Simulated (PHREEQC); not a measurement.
PHREEQC input (ion-association model, phreeqc.dat):

```
SOLUTION 1
  temp 25
  units mol/kgw
  pH 7 charge
  S(6) 0.170261
  Zn 0.00022
  Na 8.2e-05
END
```

Output:

```
Initial solution 1.

-----------------------------Solution composition------------------------------

	Elements           Molality       Moles

	Na                8.200e-05   8.200e-05
	S(6)              1.703e-01   1.703e-01
	Zn                2.200e-04   2.200e-04

----------------------------Description of solution----------------------------

                                       pH  =   0.810      Charge balance
                                       pe  =   4.000
    Specific Conductance (µS/cm,  25°C)  = 61450
                        Density (g/cm³)  =   1.00738
                               Volume (L)  =   1.00926
                        Activity of water  =   0.994
                 Ionic strength (mol/kgw)  =   2.210e-01
                       Mass of water (kg)  =   1.000e+00
                 Total alkalinity (eq/kg)  =  -3.400e-01
                       Temperature (°C)  =  25.00
                  Electrical balance (eq)  =   1.090e-16
 Percent error, 100*(Cat-|An|)/(Cat+|An|)  =   0.00
                               Iterations  =  11
                                  Total H  = 1.113524e+02
                                  Total O  = 5.618726e+01

----------------------------Distribution of species----------------------------

                                               Log       Log       Log    mole V
   Species          Molality    Activity  Molality  Activity     Gamma  cm³/mol

   H+              1.952e-01   1.549e-01    -0.710    -0.810    -0.100      0.00
   OH-             9.292e-14   6.493e-14   -13.032   -13.188    -0.156     -3.45
   H2O             5.551e+01   9.938e-01     1.744    -0.003     0.000     18.07
H(0)          3.229e-13
   H2              1.615e-13   1.699e-13   -12.792   -12.770     0.022     28.61
Na            8.200e-05
   Na+             7.916e-05   5.882e-05    -4.102    -4.230    -0.129     -0.90
   NaSO4-          2.844e-06   2.105e-06    -5.546    -5.677    -0.131     17.77
   NaOH            3.630e-28   3.819e-28   -27.440   -27.418     0.022     (0)
O(0)          0.000e+00
   O2              0.000e+00   0.000e+00   -66.868   -66.846     0.022     30.40
S(6)          1.703e-01
   HSO4-           1.448e-01   1.075e-01    -0.839    -0.968    -0.129     40.67
   SO4-2           2.534e-02   7.140e-03    -1.596    -2.146    -0.550     16.17
   ZnSO4           6.496e-05   6.835e-05    -4.187    -4.165     0.022     21.71
   Zn(SO4)2-2      1.305e-05   3.967e-06    -4.884    -5.402    -0.517     -9.84
   NaSO4-          2.844e-06   2.105e-06    -5.546    -5.677    -0.131     17.77
Zn            2.200e-04
   Zn+2            1.420e-04   4.084e-05    -3.848    -4.389    -0.541    -24.46
   ZnSO4           6.496e-05   6.835e-05    -4.187    -4.165     0.022     21.71
   Zn(SO4)2-2      1.305e-05   3.967e-06    -4.884    -5.402    -0.517     -9.84
   ZnOH+           3.868e-13   2.872e-13   -12.412   -12.542    -0.129     (0)
   Zn(OH)2         2.011e-20   2.116e-20   -19.697   -19.675     0.022     (0)
   Zn(OH)3-        5.780e-31   4.292e-31   -30.238   -30.367    -0.129     (0)
   Zn(OH)4-2       0.000e+00   0.000e+00   -41.843   -42.360    -0.517     (0)

------------------------------Saturation indices-------------------------------

  Phase               SI** log IAP   log K(298 K,   1 atm)

  H2(g)            -9.67    -12.77   -3.10  H2
  H2O(g)           -1.51     -0.00    1.50  H2O
  O2(g)           -63.95    -66.85   -2.89  O2
  Zn(OH)2(e)      -14.27     -2.77   11.50  Zn(OH)2

**For a gas, SI = log10(fugacity). Fugacity = pressure * phi / 1 atm.
  For ideal gases, phi = 1.
```

Precipitation was switched off in this run. Complexes and solids missing from the database can't appear. Rows of some solids may be left out of the saturation table. The pe isn't typed and stays at its default of 4, so the indices of metals, sulfur and redox gases mean little.
